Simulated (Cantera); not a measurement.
## Thermodynamics of nitride etching, feed TiN + HCl

Feed: 1 mol TiN, a varied amount of HCl, equilibrated at 1325 K and 0.165 Torr.

Equilibrium computed with Cantera from the NASA thermochemical tables; the gas is ideal and each condensed phase is pure. Candidate condensed phases: NH4Cl, Ti, TiCl2, TiCl3, TiCl4, TiN; 17 gas species. The tables' values for TiCl2 are old estimates; treat these amounts as uncertain. TiN: taken at fixed stoichiometry. Equilibrium is a limit: real reactors are often held back by kinetics, nucleation or transport.

From 1.3 mol HCl to 6.1 mol HCl the condensed part is TiN(s). From 8.5 mol HCl to 23 mol HCl nothing is condensed. The main Ti-bearing gas is TiCl3 throughout.

```tsv
n(HCl) (mol)	x HCl	x H2	x TiCl3	x N2	x TiCl4	x TiCl2	x Cl	x H	n TiN(s)
1.3	0.587	0.212	0.109	0.0668	0.0242	0.000420	0.000118	5.08e-5	0.828
3.7	0.587	0.212	0.109	0.0668	0.0242	0.000420	0.000118	5.08e-5	0.512
6.1	0.587	0.212	0.109	0.0668	0.0242	0.000420	0.000118	5.08e-5	0.195
8.5	0.631	0.190	0.0948	0.0595	0.0239	0.000322	0.000134	4.81e-5	0
11	0.713	0.149	0.0694	0.0460	0.0223	0.000185	0.000171	4.26e-5	0
13	0.756	0.127	0.0566	0.0389	0.0210	0.000131	0.000196	3.93e-5	0
16	0.801	0.104	0.0440	0.0315	0.0190	8.70e-5	0.000229	3.56e-5	0
18	0.823	0.0931	0.0381	0.0280	0.0179	6.94e-5	0.000249	3.36e-5	0
21	0.847	0.0803	0.0315	0.0240	0.0164	5.18e-5	0.000276	3.12e-5	0
23	0.860	0.0736	0.0282	0.0219	0.0156	4.37e-5	0.000293	2.99e-5	0
```
x: gas mole fraction; n: condensed amount in mol.
